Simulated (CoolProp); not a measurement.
The fluid at 235.96 K and 0.414 MPa flows at 0.1 m/s in a round tube of 25 mm bore and 1.5 µm roughness, fully developed (64/Re and Nu = 3.66 if laminar; Colebrook and Gnielinski if turbulent). The same conditions are run with several fluids, on thermodynamics alone (safety and materials aside).

The numbers come from the reference Helmholtz-energy equation of state of each fluid (CH2F2 (R32): Tillner-Roth 1997; R1234ze(E): Thol 2016; n-octane: Beckmüller 2019; C3F8 (R218): Lemmon 2006; ammonia: Gao 2020) in CoolProp.

### Question
Rank CH2F2 (R32), R1234ze(E), n-octane, C3F8 (R218), ammonia by Reynolds number, highest first.

### Answer
CH2F2 (R32) (11900), C3F8 (R218) (9140), R1234ze(E) (7830), ammonia (6370), n-octane (1340)

| fluid | Darcy friction factor | pressure drop (Pa/m) | heat-transfer coefficient (W/(m² K)) | mass flow (kg/h) |
|---|---|---|---|---|
| CH2F2 (R32) | 0.0296 | 6.94 | 421 | 207 |
| R1234ze(E) | 0.0331 | 8.88 | 222 | 237 |
| n-octane | 0.0478 | 7.15 | 21.3 | 132 |
| C3F8 (R218) | 0.0317 | 10.2 | 179 | 285 |
| ammonia | 0.0350 | 4.80 | 811 | 121 |

Transport values come from each fluid's own correlations; those of CH2F2 (R32), R1234ze(E), C3F8 (R218) are estimates that may be off by 10 % or more.
